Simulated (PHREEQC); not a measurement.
PHREEQC input (ion-association model, phreeqc.dat):

```
SOLUTION 1
  temp 25
  units mol/kgw
  pH 7 charge
  S(6) 0.1842
  Fe(2) 0.18
  P 0.002
  Na 0.0104
END
```

Output:

```
Initial solution 1.

-----------------------------Solution composition------------------------------

	Elements           Molality       Moles

	Fe(2)             1.800e-01   1.800e-01
	Na                1.040e-02   1.040e-02
	P                 2.000e-03   2.000e-03
	S(6)              1.842e-01   1.842e-01

----------------------------Description of solution----------------------------

                                       pH  =   4.959      Charge balance
                                       pe  =   4.000
    Specific Conductance (µS/cm,  25°C)  = 14022
                        Density (g/cm³)  =   1.02374
                               Volume (L)  =   1.00434
                        Activity of water  =   0.995
                 Ionic strength (mol/kgw)  =   3.783e-01
                       Mass of water (kg)  =   1.000e+00
                 Total alkalinity (eq/kg)  =   5.089e-15
                       Temperature (°C)  =  25.00
                  Electrical balance (eq)  =  -9.767e-10
 Percent error, 100*(Cat-|An|)/(Cat+|An|)  =  -0.00
                               Iterations  =  12
                                  Total H  = 1.110164e+02
                                  Total O  = 5.625102e+01

----------------------------Distribution of species----------------------------

                                               Log       Log       Log    mole V
   Species          Molality    Activity  Molality  Activity     Gamma  cm³/mol

   H+              1.420e-05   1.099e-05    -4.848    -4.959    -0.111      0.00
   OH-             1.399e-09   9.165e-10    -8.854    -9.038    -0.184     -3.15
   H2O             5.551e+01   9.951e-01     1.744    -0.002     0.000     18.07
Fe(2)         1.800e-01
   Fe+2            9.054e-02   2.453e-02    -1.043    -1.610    -0.567    -21.00
   FeSO4           8.760e-02   9.557e-02    -1.057    -1.020     0.038     18.97
   FeH2PO4+        1.799e-03   1.273e-03    -2.745    -2.895    -0.150     (0)
   FeHPO4          5.237e-05   5.714e-05    -4.281    -4.243     0.038     (0)
   FeHSO4+         9.451e-06   6.904e-06    -5.025    -5.161    -0.136     (0)
   FeOH+           1.006e-06   7.023e-07    -5.997    -6.153    -0.156     (0)
   Fe(OH)2         4.961e-13   5.413e-13   -12.304   -12.267     0.038     (0)
   Fe(OH)3-        2.608e-18   1.821e-18   -17.584   -17.740    -0.156     (0)
H(0)          1.567e-21
   H2              7.837e-22   8.550e-22   -21.106   -21.068     0.038     28.61
Na            1.040e-02
   Na+             9.351e-03   6.760e-03    -2.029    -2.170    -0.141     -0.74
   NaSO4-          1.049e-03   7.424e-04    -2.979    -3.129    -0.150     19.18
   NaHPO4-         1.090e-08   7.713e-09    -7.963    -8.113    -0.150     60.53
   NaOH            5.679e-22   6.195e-22   -21.246   -21.208     0.038     (0)
O(0)          0.000e+00
   O2              0.000e+00   0.000e+00   -50.286   -50.248     0.038     30.40
P             2.000e-03
   FeH2PO4+        1.799e-03   1.273e-03    -2.745    -2.895    -0.150     (0)
   H2PO4-          1.463e-04   1.036e-04    -3.835    -3.985    -0.150     34.19
   FeHPO4          5.237e-05   5.714e-05    -4.281    -4.243     0.038     (0)
   HPO4-2          2.463e-06   5.852e-07    -5.608    -6.233    -0.624      8.91
   H3PO4           1.536e-07   1.676e-07    -6.814    -6.776     0.038     47.41
   NaHPO4-         1.090e-08   7.713e-09    -7.963    -8.113    -0.150     60.53
   PO4-3           8.744e-13   2.401e-14   -12.058   -13.620    -1.561    -18.66
S(6)          1.842e-01
   SO4-2           9.551e-02   2.191e-02    -1.020    -1.659    -0.639     16.72
   FeSO4           8.760e-02   9.557e-02    -1.057    -1.020     0.038     18.97
   NaSO4-          1.049e-03   7.424e-04    -2.979    -3.129    -0.150     19.18
   HSO4-           3.205e-05   2.341e-05    -4.494    -4.631    -0.136     40.80
   FeHSO4+         9.451e-06   6.904e-06    -5.025    -5.161    -0.136     (0)

------------------------------Saturation indices-------------------------------

  Phase               SI** log IAP   log K(298 K,   1 atm)

  H2(g)           -17.97    -21.07   -3.10  H2
  H2O(g)           -1.50     -0.00    1.50  H2O
  Melanterite      -1.08     -3.28   -2.21  FeSO4:7H2O
  O2(g)           -47.36    -50.25   -2.89  O2
  Vivianite         3.91    -32.09  -36.00  Fe3(PO4)2:8H2O

**For a gas, SI = log10(fugacity). Fugacity = pressure * phi / 1 atm.
  For ideal gases, phi = 1.
```

Precipitation was switched off in this run. Saturation is exceeded, for instance for Vivianite; the values hold only as long as no solid forms. Rows of some solids may be left out of the saturation table. The pe isn't typed and stays at its default of 4, so the indices of metals, sulfur and redox gases mean little.
